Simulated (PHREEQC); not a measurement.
PHREEQC input (ion-association model, phreeqc.dat):

```
SOLUTION 1
  temp 25
  units mmol/kgw
  pH 7 charge
  Na 27.097
  Al 0.097
END
```

Output (species under 1e-12 mol/kgw left out):

```
Initial solution 1.

-----------------------------Solution composition------------------------------

	Elements           Molality       Moles

	Al                9.700e-05   9.700e-05
	Na                2.710e-02   2.710e-02

----------------------------Description of solution----------------------------

                                       pH  =  12.356      Charge balance
                                       pe  =   4.000
    Specific Conductance (µS/cm,  25°C)  = 6010
                        Density (g/cm³)  =   0.99827
                               Volume (L)  =   1.00282
                        Activity of water  =   0.999
                 Ionic strength (mol/kgw)  =   2.710e-02
                       Mass of water (kg)  =   1.000e+00
                 Total alkalinity (eq/kg)  =   2.739e-02
                       Temperature (°C)  =  25.00
                  Electrical balance (eq)  =  -4.133e-13
 Percent error, 100*(Cat-|An|)/(Cat+|An|)  =  -0.00
                               Iterations  =  12
                                  Total H  = 1.110398e+02
                                  Total O  = 5.553360e+01

----------------------------Distribution of species----------------------------

                                               Log       Log       Log    mole V
   Species          Molality    Activity  Molality  Activity     Gamma  cm³/mol

   OH-             2.700e-02   2.295e-02    -1.569    -1.639    -0.071     -3.95
   H2O             5.551e+01   9.991e-01     1.744    -0.000     0.000     18.07
Al            9.700e-05
   Al(OH)4-        9.700e-05   8.303e-05    -4.013    -4.081    -0.068     (0)
   Al(OH)3         1.931e-11   1.943e-11   -10.714   -10.712     0.003     (0)
Na            2.710e-02
   Na+             2.710e-02   2.325e-02    -1.567    -1.634    -0.067     -1.29

------------------------------Saturation indices-------------------------------

  Phase               SI** log IAP   log K(298 K,   1 atm)

  Al(OH)3(a)       -4.57      6.23   10.80  Al(OH)3
  Gibbsite         -1.88      6.23    8.11  Al(OH)3
  H2(g)           -32.76    -35.86   -3.10  H2
  H2O(g)           -1.50     -0.00    1.50  H2O
  O2(g)           -17.76    -20.66   -2.89  O2

**For a gas, SI = log10(fugacity). Fugacity = pressure * phi / 1 atm.
  For ideal gases, phi = 1.
```

This is a speciation only: nothing precipitates in the calculation. Rows of some solids may be left out of the saturation table. The pe isn't typed and stays at its default of 4, so the indices of metals, sulfur and redox gases mean little.
